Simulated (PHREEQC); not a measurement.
Part of a PHREEQC output (Pitzer model, pitzer.dat) (species under 1e-09 mol/kgw left out):

```
Initial solution 1.

-----------------------------Solution composition------------------------------

	Elements           Molality       Moles

	C(4)              2.700e-03   2.700e-03
	Cl                1.440e-02   1.440e-02
	Mg                8.700e-03   8.700e-03
	Na                5.400e-03   5.400e-03
	S(6)              1.500e-03   1.500e-03

----------------------------Description of solution----------------------------

                                       pH  =  10.380      Charge balance
                                       pe  =   4.000
    Specific Conductance (µS/cm,  25°C)  = 2196
                        Density (g/cm³)  =   0.99809
                               Volume (L)  =   1.00307
                        Activity of water  =   0.999
                 Ionic strength (mol/kgw)  =   2.952e-02
                       Mass of water (kg)  =   1.000e+00
                 Total alkalinity (eq/kg)  =   5.400e-03
                       Total CO2 (mol/kg)  =   2.700e-03
                       Temperature (°C)  =  25.00
                  Electrical balance (eq)  =  -2.832e-12
 Percent error, 100*(Cat-|An|)/(Cat+|An|)  =  -0.00
                               Iterations  =  14
                         Gamma iterations  =   3
                      Osmotic coefficient  =   0.90574
                         Density of water  =   0.99704
                                  Total H  = 1.110133e+02
                                  Total O  = 5.552077e+01

----------------------------Distribution of species----------------------------

                                                    MacInnes  MacInnes
                                MacInnes       Log       Log       Log    mole V
   Species          Molality    Activity  Molality  Activity     Gamma  cm³/mol

   OH-             2.940e-04   2.428e-04    -3.532    -3.615    -0.083     -3.94
   H2O             5.551e+01   9.995e-01     1.744    -0.000     0.000     18.07
C(4)          2.700e-03
   MgCO3           1.351e-03   1.351e-03    -2.869    -2.869     0.000    -17.09
   CO3-2           8.956e-04   4.267e-04    -3.048    -3.370    -0.322     -3.21
   HCO3-           4.536e-04   3.883e-04    -3.343    -3.411    -0.067     24.93
   CO2             3.540e-08   3.553e-08    -7.451    -7.449     0.002     34.43
Cl            1.440e-02
   Cl-             1.440e-02   1.220e-02    -1.842    -1.914    -0.072     18.21
Mg            8.700e-03
   Mg+2            7.190e-03   3.735e-03    -2.143    -2.428    -0.284    -21.43
   MgCO3           1.351e-03   1.351e-03    -2.869    -2.869     0.000    -17.09
   MgOH+           1.596e-04   1.391e-04    -3.797    -3.857    -0.060     (0)
Na            5.400e-03
   Na+             5.400e-03   4.619e-03    -2.268    -2.335    -0.068     -1.28
S(6)          1.500e-03
   SO4-2           1.500e-03   6.518e-04    -2.824    -3.186    -0.362     15.09

------------------------------Saturation indices-------------------------------

  Phase               SI** log IAP   log K(298 K,   1 atm)

  Bischofite      -10.85     -6.26    4.59  MgCl2:6H2O
  Brucite           1.22     -9.66  -10.88  Mg(OH)2
  Burkeite        -22.98    -23.75   -0.77  Na6CO3(SO4)2
  CO2(g)           -5.98     -7.45   -1.47  CO2
  Epsomite         -3.77     -5.62   -1.85  MgSO4:7H2O
  H2O(g)           -1.50     -0.00    1.50  H2O
  Halite           -5.83     -4.25    1.58  NaCl
  Hexahydrite      -4.05     -5.61   -1.57  MgSO4:6H2O
  Kieserite        -5.35     -5.61   -0.27  MgSO4:H2O
  Leonhardite      -4.73     -5.61   -0.89  MgSO4:4H2O
  Magnesite         2.04     -5.80   -7.83  MgCO3
  MgCl2_2H2O      -20.81     -6.26   14.56  MgCl2:2H2O
  MgCl2_4H2O      -13.23     -6.26    6.98  MgCl2:4H2O
  Mirabilite       -6.62     -7.86   -1.24  Na2SO4:10H2O
  Nahcolite        -5.34    -16.09  -10.74  NaHCO3
  Natron           -7.22     -8.04   -0.82  Na2CO3:10H2O
  Pentahydrite     -4.33     -5.61   -1.28  MgSO4:5H2O
  Thenardite       -7.56     -7.86   -0.30  Na2SO4
  Trona           -12.74    -24.13  -11.38  Na3H(CO3)2:2H2O

**For a gas, SI = log10(fugacity). Fugacity = pressure * phi / 1 atm.
  For ideal gases, phi = 1.
```

Problem. What share of the Mg does its main species hold, and what mean charge does dissolved Mg carry?

Solution. Mg+2 holds 83 % of the Mg; over all its species the charge per Mg is 1.67.

No solid was allowed to form. Saturation is exceeded, for instance for Brucite, Magnesite (slow to form); the values hold only as long as no solid forms. Rows of some solids may be left out of the saturation table. The pe isn't typed and stays at its default of 4, so the indices of metals, sulfur and redox gases mean little.
